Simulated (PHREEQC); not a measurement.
Part of a PHREEQC output (ion-association model, wateq4f.dat) (species under 1e-09 mol/kgw left out):

```
Initial solution 1.

-----------------------------Solution composition------------------------------

	Elements           Molality       Moles

	C(4)              2.600e-04   2.600e-04
	K                 2.226e-02   2.226e-02
	P                 1.100e-02   1.100e-02

----------------------------Description of solution----------------------------

                                       pH  =   9.208      Charge balance
                                       pe  =   4.000
                        Activity of water  =   0.999
                 Ionic strength (mol/kgw)  =   3.279e-02
                       Mass of water (kg)  =   1.000e+00
                 Total alkalinity (eq/kg)  =   1.126e-02
                       Total CO2 (mol/kg)  =   2.600e-04
                       Temperature (°C)  =  25.00
                  Electrical balance (eq)  =  -3.066e-13
 Percent error, 100*(Cat-|An|)/(Cat+|An|)  =  -0.00
                               Iterations  =   9
                                  Total H  = 1.110237e+02
                                  Total O  = 5.555102e+01

----------------------------Distribution of species----------------------------

                                               Log       Log       Log    mole V
   Species          Molality    Activity  Molality  Activity     Gamma  cm³/mol

   OH-             1.926e-05   1.615e-05    -4.715    -4.792    -0.076     (0)
   H2O             5.551e+01   9.994e-01     1.744    -0.000     0.000     18.07
C(4)          2.600e-04
   HCO3-           2.313e-04   1.970e-04    -3.636    -3.706    -0.070     (0)
   CO3-2           2.838e-05   1.491e-05    -4.547    -4.827    -0.280     (0)
   CO2             2.725e-07   2.745e-07    -6.565    -6.561     0.003     (0)
K             2.226e-02
   K+              2.203e-02   1.849e-02    -1.657    -1.733    -0.076     (0)
   KHPO4-          2.349e-04   1.999e-04    -3.629    -3.699    -0.070     (0)
P             1.100e-02
   HPO4-2          1.068e-02   5.545e-03    -1.971    -2.256    -0.285     (0)
   KHPO4-          2.349e-04   1.999e-04    -3.629    -3.699    -0.070     (0)
   H2PO4-          6.500e-05   5.534e-05    -4.187    -4.257    -0.070     (0)
   PO4-3           1.764e-05   4.035e-06    -4.754    -5.394    -0.641     (0)

------------------------------Saturation indices-------------------------------

  Phase               SI** log IAP   log K(298 K,   1 atm)

  CO2(g)           -5.09     -6.56   -1.47  CO2
  H2(g)           -26.42    -29.57   -3.15  H2
  H2O(g)           -1.51     -0.00    1.51  H2O
  O2(g)           -30.36    -33.25   -2.89  O2

**For a gas, SI = log10(fugacity). Fugacity = pressure * phi / 1 atm.
  For ideal gases, phi = 1.
```

Problem. What share of the C does its main species hold, and what mean charge does dissolved C carry?

Solution. HCO3- holds 89 % of the C; over all its species the charge per C is -1.11.

Precipitation was switched off in this run. H3PO4, which wateq4f.dat lacks, is added to it with the constant of phreeqc.dat. Rows of some solids may be left out of the saturation table. The pe isn't typed and stays at its default of 4, so the indices of metals, sulfur and redox gases mean little.
